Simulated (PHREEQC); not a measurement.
Predominance of As at 40 °C: total As 6e-06 mol/kgw, in an inert sodium salt; pH is set by adding NaOH or an inert acid, and the ionic strength runs from 0.0010 to 0.45 mol/kgw over the map. No CO2 enters from the air. The second axis is pe, inside the stability field of water, with full redox equilibrium. The run lets Arsenolite, As_native precipitate or redissolve, and no other solid.  Each point names the form that holds most of the As.

Model: ion-association model, wateq4f.dat, run in PHREEQC.

Question: At pe = -4, how does the predominant form change with pH (grid from 5 to 13, step 1)?

Answer: As_native (solid) at pH 5 to 6; H3AsO3 (aq) at pH 7 to 8; HAsO4-2 at pH 9 to 11; AsO4-3 at pH 12 to 13.

Question: At pe = 12.5, how does the predominant form change with pH (grid from 1 to 6, step 1)?

Answer: H3AsO4 (aq) at pH 1 to 2; H2AsO4- at pH 3 to 6.

Phases and species missing from the database can't appear, and slow reactions may keep a real system off this map. Away from 25 °C the constants follow the database's enthalpies or fits; those with neither stay at their 25 °C values.
